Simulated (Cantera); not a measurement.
Feed: 1 mol SiC, 0.11 mol CO2, 9.6 mol N2, held at 0.0133 bar.

These are equilibrium values from Cantera (NASA tables, ideal gas, pure condensed phases), not measurements of a reactor. Candidate condensed phases: C, Si, SiC, SiO2, Si2N2O, Si3N4; 34 gas species. N2 is the only nitrogen source here; it is nearly inert below about 1500 K, so the nitride shown seldom forms there in practice. Mutual solubility and eutectic melting of coexisting phases are not modelled. The numbers say what is thermodynamically allowed, not how fast it happens.

Problem. Which condensed phases are stable at each of these points (T (K)): 1275, 1325, 1375, 1425, 1475, 1525, 1575, 1625, 1675, 1725, 1775, 1825, 1875, 1925?

Solution. 
```tsv
T (K)	condensed phases	Si condensed (%)
1275	C(graphite) + Si2N2O(s) + Si3N4(s)	100.0
1325	C(graphite) + Si2N2O(s) + Si3N4(s)	100.0
1375	C(graphite) + Si2N2O(s) + Si3N4(s)	100.0
1425	C(graphite) + SiC(s) + Si2N2O(s)	100.0
1475	C(graphite) + SiC(s) + Si2N2O(s)	100.0
1525	SiC(s) + Si2N2O(s)	99.9
1575	SiC(s) + Si2N2O(s)	99.8
1625	SiC(s) + Si2N2O(s)	99.2
1675	SiC(s) + Si2N2O(s)	97.4
1725	SiC(s)	94.5
1775	SiC(s)	94.5
1825	SiC(s)	94.5
1875	SiC(s)	94.4
1925	SiC(s)	94.3
```

From 1275 K to 1375 K the condensed part is C(graphite) + Si2N2O(s) + Si3N4(s). From 1425 K to 1475 K the condensed part is C(graphite) + SiC(s) + Si2N2O(s). From 1525 K to 1675 K the condensed part is SiC(s) + Si2N2O(s). From 1725 K to 1925 K the condensed part is SiC(s).
